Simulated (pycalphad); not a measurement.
All values are pycalphad results on the COST 507 light-alloy database (1999) (1 atm), not direct measurements. The database dates from 1999; later assessments differ in places, in temperatures and in the compounds included. Amounts are mole fractions of atoms.

Question: Give the equilibrium state of Si-78.6Al-5.7C (at.%) at 1475 K.

Answer: LIQUID, fraction 0.872, with 83.6 Al, 0.01 C at.%; AL4SIC4, fraction 0.128, with 44.4 Al, 44.4 C at.%.

Question: Give the equilibrium state of Si-78.6Al-5.7C (at.%) at 2150 K.

Answer: LIQUID, fraction 0.959, with 79.6 Al, 4.1 C at.%; AL4C3, fraction 0.041, with 55.7 Al, 42.9 C at.%.

Database names, with the compositions (at.%) that they take in these runs: AL4C3: Al 56 C 43 Si 1; AL4SIC4: Al 44 C 44 Si 11.
